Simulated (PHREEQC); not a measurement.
0.12 g of hydrous ferric oxide (600 m²/g; 0.2 weak and 0.005 strong sites per Fe, Dzombak-Morel constants, diffuse double layer) in 1 kg of water with 0.3 mol/kgw of an inert sodium salt and 0.00044 mol NaAsO2 and 1.9e-05 mol NaF, at 25 °C; the pH is set by adding NaOH or the inert anion's acid. No oxygen is let in. No CO2 enters from the air. No solid was allowed to form.

Model: ion-association model, wateq4f.dat, run in PHREEQC.

```
pH   As sorbed (%)  F sorbed (%)  surface charge σ (C/m²)  surface potential ψ (mV)
---  -------------  ------------  -----------------------  ------------------------
4             33.5           5.1                    0.169                        87
4.5           40.7           2.4                      [?]                        73
5             46.5           1.0                    0.091                        59
5.5           51.1           0.4                    0.063                        45
6             54.6           0.2                    0.041                        31
6.5           57.1           0.1                    0.025                        20
7             58.6           0.0                    0.014                        11
7.5           59.4           0.0                    0.006                         5
8             59.5           0.0                      [?]                         1
8.5            [?]           0.0                   -0.004                        -3
9             57.3           0.0                   -0.014                       -11
9.5           52.3           0.0                      [?]                       -27
10            42.7           0.0                   -0.073                       -50
```

### Question
What belongs in the gaps?

### Answer

- 4.5, surface charge σ (C/m²): 0.126
- 8, surface charge σ (C/m²): 0.001
- 8.5, As sorbed (%): 59.1
- 9.5, surface charge σ (C/m²): -0.035
